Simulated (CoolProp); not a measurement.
A single-stage vapour-compression cycle with the fluid: evaporating at 301.15 K (dew point), condensing at 361.15 K (bubble point), superheat 10 K, subcooling 0 K, compressor efficiency 0.7, no pressure losses. The same conditions are run with several fluids, on thermodynamics alone (safety and materials aside).

The numbers come from the reference Helmholtz-energy equation of state of each fluid (R1336mzz(Z): McLinden 2020; R11: Jacobsen 1992; R1234ze(Z): Akasaka 2019; benzene: Thol 2012; R22: Kamei 1995; c-C4F8 (RC318): Platzer 1990) in CoolProp. The equations of Platzer and Polt are older, rougher fits.

```
fluid           cooling COP  pressure ratio  discharge temperature (K)  refrigerating effect (kJ/kg)  volumetric capacity (kJ/m³)
--------------  -----------  --------------  -------------------------  ----------------------------  ---------------------------
R1336mzz(Z)            2.45            6.39                      364.3                          98.3                          536
R11                    2.82            5.37                      394.5                           131                          846
R1234ze(Z)             2.55            5.27                      381.2                           130                         1210
benzene                2.96            8.83                      401.2                           332                          147
R22                    1.92            3.78                      406.5                          95.4                         4300
c-C4F8 (RC318)         1.62            4.65                      361.2                          37.9                         1110
```

The compression ends wet for: c-C4F8 (RC318).
